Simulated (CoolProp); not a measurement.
Acetone at 293.15 K and 0.188 MPa is throttled through a valve to 0.0654 MPa with no heat exchange. Each further row changes one setting.

Computed with CoolProp (reference Helmholtz-energy equation of state, Lemmon 2006). It is a short technical equation, of lower accuracy than the large ones.

```csv
case,temperature change (K),final phase,final density (kg/m³)
as stated,+0.0,liquid,790
outlet pressure 0.0196 MPa,[?],[?],[?]
outlet pressure 0.085 MPa,+0.0,liquid,790
```

Task: Complete the blanks.

Result: 
- outlet pressure 0.0196 MPa, temperature change (K): -5.0
- outlet pressure 0.0196 MPa, final phase: two-phase, vapour fraction 0.020
- outlet pressure 0.0196 MPa, final density (kg/m³): 23.7
